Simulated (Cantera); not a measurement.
# Si + H2O + N2 + O2 (thermal oxidation and active oxidation of silicon)

A closed system holds: 1 mol Si, a varied amount of H2O, 11 mol N2, 0.058 mol O2, held at 50.0 Pa.

Equilibrium computed with Cantera from the NASA thermochemical tables; the gas is ideal and each condensed phase is pure. Candidate condensed phases: H2O, Si, SiO2, Si2N2O, Si3N4; 35 gas species. N2 is the only nitrogen source here; it is nearly inert below about 1500 K, so the nitride shown seldom forms there in practice. Mutual solubility and eutectic melting of coexisting phases are not modelled. The tables hold silica as quartz up to 1696 K and as liquid above; real silica turns to tridymite and cristobalite and melts near 1996 K. The numbers say what is thermodynamically allowed, not how fast it happens.

Stable condensed phases:

```
T in K \ n(H2O) in mol
         0.0011 0.0018  0.003  0.005 0.0083  0.014  0.023  0.039  0.066   0.11   0.18   0.31   0.52
   2223       A      A      A      A      A      A      A      A      A      A      A      A      A
   2123       A      A      A      A      A      A      A      A      A      A      A      A      A
   2023       A      A      A      A      A      A      A      A      A      A      A      A      A
   1923       B      B      B      B      B      B      B      B      B      B      B      B      A
   1823       B      B      B      B      B      B      B      B      B      B      B      B      B
   1723       B      B      B      B      B      B      B      B      B      B      B      B      B
   1623       C      C      C      C      C      C      C      C      C      C      D      D      D
   1523       D      D      D      D      D      D      D      D      D      D      D      D      E
   1423       D      D      D      D      D      D      D      D      D      D      D      D      F
   1323       D      D      D      D      D      D      D      D      D      D      D      D      F
   1223       D      D      D      D      D      D      D      D      D      D      D      D      F
   1123       D      D      D      D      D      D      D      D      D      D      D      D      F
   1023       D      D      D      D      D      D      D      D      D      D      D      D      F
    923       D      D      D      D      D      D      D      D      D      D      D      D      F
```

A: gas only; B: Si; C: Si3N4; D: Si2N2O + Si3N4; E: Si2N2O; F: SiO2 + Si2N2O.
